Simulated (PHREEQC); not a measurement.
PHREEQC input (ion-association model, wateq4f.dat):

```
SOLUTION 1
  temp 25
  units mol/kgw
  pH 7 charge
  F 0.00343
  K 3e-05
  S(6) 0.0128
END
```

Output (species under 1e-10 mol/kgw left out):

```
Initial solution 1.

-----------------------------Solution composition------------------------------

	Elements           Molality       Moles

	F                 3.430e-03   3.430e-03
	K                 3.000e-05   3.000e-05
	S(6)              1.280e-02   1.280e-02

----------------------------Description of solution----------------------------

                                       pH  =   1.773      Charge balance
                                       pe  =   4.000
                        Activity of water  =   0.999
                 Ionic strength (mol/kgw)  =   2.543e-02
                       Mass of water (kg)  =   1.000e+00
                 Total alkalinity (eq/kg)  =  -2.900e-02
                       Temperature (°C)  =  25.00
                  Electrical balance (eq)  =  -8.159e-12
 Percent error, 100*(Cat-|An|)/(Cat+|An|)  =  -0.00
                               Iterations  =   9
                                  Total H  = 1.110414e+02
                                  Total O  = 5.555742e+01

----------------------------Distribution of species----------------------------

                                               Log       Log       Log    mole V
   Species          Molality    Activity  Molality  Activity     Gamma  cm³/mol

   H+              1.916e-02   1.687e-02    -1.718    -1.773    -0.055      0.00
   H2O             5.551e+01   9.994e-01     1.744    -0.000     0.000     18.07
F             3.430e-03
   HF              3.222e-03   3.241e-03    -2.492    -2.489     0.003     (0)
   F-              1.500e-04   1.281e-04    -3.824    -3.893    -0.069     (0)
   H2F2            2.721e-05   2.737e-05    -4.565    -4.563     0.003     (0)
   HF2-            1.866e-06   1.593e-06    -5.729    -5.798    -0.069     (0)
K             3.000e-05
   K+              2.930e-05   2.503e-05    -4.533    -4.601    -0.068     (0)
   KSO4-           6.997e-07   6.046e-07    -6.155    -6.218    -0.063     (0)
S(6)          1.280e-02
   HSO4-           6.561e-03   5.638e-03    -2.183    -2.249    -0.066     (0)
   SO4-2           6.238e-03   3.438e-03    -2.205    -2.464    -0.259     (0)
   KSO4-           6.997e-07   6.046e-07    -6.155    -6.218    -0.063     (0)

------------------------------Saturation indices-------------------------------

  Phase               SI** log IAP   log K(298 K,   1 atm)

  H2(g)           -11.55    -14.70   -3.15  H2
  H2O(g)           -1.51     -0.00    1.51  H2O
  O2(g)           -60.10    -62.99   -2.89  O2

**For a gas, SI = log10(fugacity). Fugacity = pressure * phi / 1 atm.
  For ideal gases, phi = 1.
```

No solid was allowed to form. Rows of some solids may be left out of the saturation table. The pe isn't typed and stays at its default of 4, so the indices of metals, sulfur and redox gases mean little.
